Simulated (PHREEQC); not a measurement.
PHREEQC input (ion-association model, wateq4f.dat):

```
SOLUTION 1
  temp 25
  units mmol/kgw
  pH 7 charge
  F 5.752
  N(-3) 0.052
  S(6) 0.077
END
```

Output (species under 1e-08 mol/kgw left out):

```
Initial solution 1.

-----------------------------Solution composition------------------------------

	Elements           Molality       Moles

	F                 5.752e-03   5.752e-03
	N(-3)             5.200e-05   5.200e-05
	S(6)              7.700e-05   7.700e-05

----------------------------Description of solution----------------------------

                                       pH  =   2.773      Charge balance
                                       pe  =   4.000
                        Activity of water  =   1.000
                 Ionic strength (mol/kgw)  =   1.885e-03
                       Mass of water (kg)  =   1.000e+00
                 Total alkalinity (eq/kg)  =  -5.854e-03
                       Temperature (°C)  =  25.00
                  Electrical balance (eq)  =  -7.766e-15
 Percent error, 100*(Cat-|An|)/(Cat+|An|)  =  -0.00
                               Iterations  =   7
                                  Total H  = 1.110185e+02
                                  Total O  = 5.550652e+01

----------------------------Distribution of species----------------------------

                                               Log       Log       Log    mole V
   Species          Molality    Activity  Molality  Activity     Gamma  cm³/mol

   H+              1.766e-03   1.688e-03    -2.753    -2.773    -0.020      0.00
   H2O             5.551e+01   9.999e-01     1.744    -0.000     0.000     18.07
F             5.752e-03
   HF              3.971e-03   3.973e-03    -2.401    -2.401     0.000     (0)
   F-              1.648e-03   1.570e-03    -2.783    -2.804    -0.021     (0)
   H2F2            4.112e-05   4.114e-05    -4.386    -4.386     0.000     (0)
   HF2-            2.512e-05   2.393e-05    -4.600    -4.621    -0.021     (0)
N(-3)         5.200e-05
   NH4+            5.196e-05   4.952e-05    -4.284    -4.305    -0.021     (0)
   NH4SO4-         3.726e-08   3.552e-08    -7.429    -7.449    -0.021     (0)
S(6)          7.700e-05
   SO4-2           6.738e-05   5.569e-05    -4.171    -4.254    -0.083     (0)
   HSO4-           9.585e-06   9.137e-06    -5.018    -5.039    -0.021     (0)
   NH4SO4-         3.726e-08   3.552e-08    -7.429    -7.449    -0.021     (0)

------------------------------Saturation indices-------------------------------

  Phase               SI** log IAP   log K(298 K,   1 atm)

  H2(g)           -13.55    -16.70   -3.15  H2
  H2O(g)           -1.51     -0.00    1.51  H2O
  NH3(g)          -12.55    -10.78    1.77  NH3
  O2(g)           -56.10    -58.99   -2.89  O2

**For a gas, SI = log10(fugacity). Fugacity = pressure * phi / 1 atm.
  For ideal gases, phi = 1.
```

No solid was allowed to form. Rows of some solids may be left out of the saturation table. The pe isn't typed and stays at its default of 4, so the indices of metals, sulfur and redox gases mean little.
